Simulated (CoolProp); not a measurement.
The fluid at 298.15 K and 0.203 MPa is compressed adiabatically to 0.643 MPa with isentropic efficiency 0.8. The same conditions are run with several fluids, on thermodynamics alone (safety and materials aside).

Computed with CoolProp (reference Helmholtz-energy equation of state of each fluid (1-butene: Lemmon 2005; nitrogen: Span 2000; carbonyl sulfide: Lemmon 2006; R134a: Tillner-Roth 1994; CF4 (R14): Platzer 1990)). The equations of Platzer and Polt are older, rougher fits.

**Question.** Rank 1-butene, nitrogen, carbonyl sulfide, R134a, CF4 (R14) by work (kJ/kg), highest first.

**Answer.** nitrogen (151), carbonyl sulfide (64.9), 1-butene (61.8), CF4 (R14) (43.5), R134a (34.9)

```csv
fluid,final temperature (K),final density (kg/m³)
1-butene,343.7,14.3
nitrogen,443.1,4.88
carbonyl sulfide,390.8,12.3
R134a,343.4,25.0
CF4 (R14),358.5,19.2
```
